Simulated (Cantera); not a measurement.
Mixture: 4.34 % C2H4, 20.1 % O2, 75.6 % N2, at 31.0 bar, adiabatic and at constant pressure. Ignition delay is the time to a rise of 400 K.

Model: GRI-Mech 3.0 (53 species, 325 reactions), integrated in Cantera. GRI-Mech 3.0 was tuned for natural gas; its chemistry of ethylene as a main component is partial and can be far from experiment. The pressure lies above the range GRI-Mech 3.0 was tuned for (to about 10 atm).

Problem. At T0 = 1298 K, what is the delay, and which 5 reactions control it most (d ln τ / d ln k, from doubling and halving each rate constant)?

Solution. The delay is 0.159 ms.
| reaction | d ln τ / d ln k | faster rate |
|---|---|---|
| H + O2 <=> O + OH | -1.09 | shortens it |
| C2H3 + O2 <=> CH2CHO + O | -1.02 | shortens it |
| C2H3 + O2 <=> CH2O + HCO | 0.91 | lengthens it |
| H + O2 + N2 <=> HO2 + N2 | 0.54 | lengthens it |
| CH2CO + H (+M) <=> CH2CHO (+M) | 0.26 | lengthens it |
